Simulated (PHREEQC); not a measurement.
Consider water at 25 °C with 0.0018 mol/kgw KOH and 0.0001 mol/kgw MgCl2. Closed to the air; pH follows from the charge balance.

Model: ion-association model, wateq4f.dat, run in PHREEQC.

The ionic strength comes out as 0.00203 mol/kgw. What activity coefficients do OH-, MgOH+, Cl-, K+, Mg+2 get?

OH- 0.95, MgOH+ 0.95, Cl- 0.95, K+ 0.95, Mg+2 0.82.

No solid was allowed to form. Saturation is exceeded, for instance for Brucite; the values hold only as long as no solid forms. Species that the database lacks are ignored.
